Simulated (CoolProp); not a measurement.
A simple Rankine cycle with CF3OCH3 (HFE-143m): condensing at 310.15 K, boiler at 3.05 MPa, turbine inlet 408.9 K, turbine efficiency 0.9, pump efficiency 0.7, no recuperator. Each further row changes one setting.

Values from CoolProp's reference Helmholtz-energy equation of state, Akasaka 2012.

| case | thermal efficiency (%) | net work (kJ/kg) | heat in (kJ/kg) | turbine exit temperature (K) | volume ratio over the turbine |
|---|---|---|---|---|---|
| as stated | 11.3 | 28.0 | 248 | 357.4 | 4.06 |
| condensing temperature 302.15 K | 12.7 | 33.0 | 260 | 350.4 | 5.05 |
| boiler pressure 2.13 MPa | 8.7 | 22.9 | 262 | 374.1 | 2.69 |
| turbine efficiency 0.8 | 9.9 | 24.5 | 248 | 360.5 | 4.11 |
